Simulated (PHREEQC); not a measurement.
PHREEQC input (ion-association model, phreeqc.dat):

```
SOLUTION 1
  temp 25
  units mmol/kgw
  pH 7 charge
  Cl 5.6
  Na 5.6
END
USE solution 1
INCREMENTAL_REACTIONS true
KINETICS 1
  Quartz
    -formula SiO2
    -m0 0.44
    -parms 4.3 9.4
  -steps 100000 58000 93000 147000 233000 369000 580000 930000 1.47e+06 2.33e+06 3.69e+06 5.8e+06 9.3e+06 1.47e+07 2.33e+07 3.69e+07
  -cvode true
EQUILIBRIUM_PHASES 1
  Halite 0 0
  O2(g) -0.68 10
SELECTED_OUTPUT 1
  -reset false
  -pH true
  -pe true
  -ionic_strength true
  -water true
  -kinetic_reactants Quartz
  -totals Cl Na Si
  -molalities H+ Na+ H4SiO4 Cl- OH- O2 NaOH H3SiO4- H2SiO4-2
  -equilibrium_phases Halite
  -saturation_indices Quartz
PRINT
  -reset false
END
```

Selected output (columns that matter, 15 of 16 rows; time (s) added in front):

```
time (s)	pH	mu	Si	m_H+	m_H4SiO4	m_OH-	si_Quartz	k_Quartz	dk_Quartz
100000	6.9954	0.0056001	3.6124e-08	1.0862e-07	3.6067e-08	1.0856e-07	-3.4618	0.44	-3.6124e-08
158000	6.9953	0.0056001	5.7073e-08	1.0863e-07	5.6983e-08	1.0854e-07	-3.2631	0.44	-2.0949e-08
251000	6.9952	0.0056001	9.0651e-08	1.0866e-07	9.0508e-08	1.0852e-07	-3.0622	0.44	-3.3578e-08
398000	6.995	0.0056001	1.437e-07	1.087e-07	1.4347e-07	1.0847e-07	-2.8621	0.44	-5.3046e-08
631000	6.9947	0.0056001	2.277e-07	1.0877e-07	2.2734e-07	1.0841e-07	-2.6622	0.44	-8.4006e-08
1e+06	6.9943	0.0056001	3.6058e-07	1.0887e-07	3.6001e-07	1.083e-07	-2.4625	0.44	-1.3288e-07
1.58e+06	6.9937	0.0056001	5.6907e-07	1.0904e-07	5.6818e-07	1.0814e-07	-2.2644	0.44	-2.0849e-07
3.98e+06	6.991	0.0056001	1.4274e-06	1.0971e-07	1.4252e-06	1.0748e-07	-1.865	0.44	-5.2489e-07
6.31e+06	6.9885	0.0056001	2.254e-06	1.1035e-07	2.2505e-06	1.0685e-07	-1.6666	0.44	-8.2657e-07
1e+07	6.9845	0.0056001	3.5496e-06	1.1136e-07	3.5441e-06	1.0589e-07	-1.4694	0.44	-1.2956e-06
1.58e+07	6.9786	0.0056001	5.553e-06	1.1289e-07	5.5446e-06	1.0445e-07	-1.275	0.43999	-2.0035e-06
2.51e+07	6.9696	0.0056001	8.6832e-06	1.1525e-07	8.6703e-06	1.0231e-07	-1.0808	0.43999	-3.1302e-06
3.98e+07	6.9567	0.0056001	1.3431e-05	1.1873e-07	1.3411e-05	9.9313e-08	-0.8914	0.43999	-4.7476e-06
6.31e+07	6.9388	0.0056001	2.0481e-05	1.2372e-07	2.0453e-05	9.5306e-08	-0.7081	0.43998	-7.0503e-06
1e+08	6.9156	0.0056001	3.055e-05	1.3052e-07	3.051e-05	9.0342e-08	-0.5344	0.43997	-1.0069e-05
```

Species that the database lacks are ignored.
